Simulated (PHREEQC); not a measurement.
Part of a PHREEQC output (Pitzer model, pitzer.dat) (species under 1e-09 mol/kgw left out):

```
Initial solution 1.

-----------------------------Solution composition------------------------------

	Elements           Molality       Moles

	Ba                2.002e-05   2.002e-05
	Ca                1.759e-03   1.759e-03
	Cl                2.308e-02   2.308e-02  Charge balance
	K                 1.049e-03   1.049e-03
	Mg                8.928e-03   8.928e-03
	Na                9.830e-02   9.830e-02
	S(6)              4.934e-02   4.934e-02

----------------------------Description of solution----------------------------

                                       pH  =   3.480
                                       pe  =   4.000
    Specific Conductance (µS/cm,  25°C)  = 11221
                        Density (g/cm³)  =   1.00422
                               Volume (L)  =   1.00391
                        Activity of water  =   0.997
                 Ionic strength (mol/kgw)  =   1.808e-01
                       Mass of water (kg)  =   1.000e+00
                 Total alkalinity (eq/kg)  =  -9.982e-04
                       Temperature (°C)  =  25.00
                  Electrical balance (eq)  =  -5.251e-12
 Percent error, 100*(Cat-|An|)/(Cat+|An|)  =  -0.00
                               Iterations  =  11
                         Gamma iterations  =   3
                      Osmotic coefficient  =   0.82058
                         Density of water  =   0.99704
                                  Total H  = 1.110134e+02
                                  Total O  = 5.570359e+01

----------------------------Distribution of species----------------------------

                                                    MacInnes  MacInnes
                                MacInnes       Log       Log       Log    mole V
   Species          Molality    Activity  Molality  Activity     Gamma  cm³/mol

   H+              4.754e-04   3.311e-04    -3.323    -3.480    -0.157      0.00
   H2O             5.551e+01   9.973e-01     1.744    -0.001     0.000     18.07
Ba            2.002e-05
   Ba+2            2.002e-05   4.347e-06    -4.698    -5.362    -0.663    -11.77
Ca            1.759e-03
   Ca+2            1.759e-03   3.204e-04    -2.755    -3.494    -0.740    -17.25
Cl            2.308e-02
   Cl-             2.308e-02   1.672e-02    -1.637    -1.777    -0.140     18.44
K             1.049e-03
   K+              1.049e-03   7.471e-04    -2.979    -3.127    -0.147      9.33
Mg            8.928e-03
   Mg+2            8.928e-03   1.996e-03    -2.049    -2.700    -0.651    -20.96
Na            9.830e-02
   Na+             9.830e-02   7.131e-02    -1.007    -1.147    -0.139     -0.96
S(6)          4.934e-02
   SO4-2           4.882e-02   1.212e-02    -1.311    -1.917    -0.605     16.38
   HSO4-           5.228e-04   3.823e-04    -3.282    -3.418    -0.136     40.63

------------------------------Saturation indices-------------------------------

  Phase               SI** log IAP   log K(298 K,   1 atm)

  Arcanite         -6.29     -8.17   -1.88  K2SO4
  Barite            2.57     -7.28   -9.84  BaSO4
  Bischofite      -10.85     -6.26    4.59  MgCl2:6H2O
  Brucite         -12.85    -23.73  -10.88  Mg(OH)2
  Carnallite      -15.59    -11.16    4.42  KMgCl3:6H2O
  Epsomite         -2.78     -4.62   -1.85  MgSO4:7H2O
  Glaserite       -10.56    -14.36   -3.80  NaK3(SO4)2
  Glauberite       -4.27     -9.62   -5.35  Na2Ca(SO4)2
  Goergeyite       -5.86    -35.23  -29.37  K2Ca5(SO4)6H2O
  Gypsum           -0.81     -5.41   -4.60  CaSO4:2H2O
  H2O(g)           -1.50     -0.00    1.50  H2O
  Halite           -4.51     -2.92    1.58  NaCl
  Hexahydrite      -3.06     -4.62   -1.57  MgSO4:6H2O
  Kainite          -9.33     -9.52   -0.19  KMgClSO4:3H2O
  Kieserite        -4.35     -4.62   -0.27  MgSO4:H2O
  Leonhardite      -3.73     -4.62   -0.89  MgSO4:4H2O
  Leonite          -8.81    -12.79   -3.98  K2Mg(SO4)2:4H2O
  MgCl2_2H2O      -20.81     -6.26   14.56  MgCl2:2H2O
  MgCl2_4H2O      -13.24     -6.26    6.98  MgCl2:4H2O
  Mirabilite       -2.98     -4.22   -1.24  Na2SO4:10H2O
  Misenite        -48.50    -59.31  -10.81  K8H6(SO4)7
  Pentahydrite     -3.34     -4.62   -1.28  MgSO4:5H2O
  Polyhalite       -9.87    -23.61  -13.74  K2MgCa2(SO4)4:2H2O
  Portlandite     -19.34    -24.53   -5.19  Ca(OH)2
  Schoenite        -8.47    -12.79   -4.33  K2Mg(SO4)2:6H2O
  Sylvite          -5.80     -4.90    0.90  KCl
  Syngenite        -7.15    -13.58   -6.43  K2Ca(SO4)2:H2O
  Thenardite       -3.91     -4.21   -0.30  Na2SO4

**For a gas, SI = log10(fugacity). Fugacity = pressure * phi / 1 atm.
  For ideal gases, phi = 1.
```

### Question
What share of the S does its main species hold, and what mean charge does dissolved S carry?

### Answer
SO4-2 holds 99 % of the S; over all its species the charge per S is -1.99.

Precipitation was switched off in this run. The solution is supersaturated, for example in Barite, so a real one may precipitate; this is no full list. Rows of some solids may be left out of the saturation table. The pe isn't typed and stays at its default of 4, so the indices of metals, sulfur and redox gases mean little.
